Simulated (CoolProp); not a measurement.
A single-stage vapour-compression cycle with the fluid: evaporating at 309.15 K (dew point), condensing at 358.15 K (bubble point), superheat 0 K, subcooling 5 K, compressor efficiency 0.7, no pressure losses. The same conditions are run with several fluids, on thermodynamics alone (safety and materials aside).

Computed with CoolProp (reference Helmholtz-energy equation of state of each fluid (R245ca: Zhou 2016; benzene: Thol 2012; R1234yf: Lemmon 2022; ammonia: Gao 2020; cis-2-butene: Lemmon 2005; dimethyl carbonate: Zhou 2011)).

```csv
fluid,cooling COP,pressure ratio,discharge temperature (K),refrigerating effect (kJ/kg),volumetric capacity (kJ/m³)
R245ca,3.55,4.31,358.2,135,1110
benzene,3.96,5.70,381.9,345,219
R1234yf,2.56,3.03,363.9,65.8,3400
ammonia,3.54,3.32,429.6,889,9560
cis-2-butene,3.62,3.46,368.1,274,1960
dimethyl carbonate,3.94,6.89,375.2,329,145
```

The compression ends wet for: R245ca.
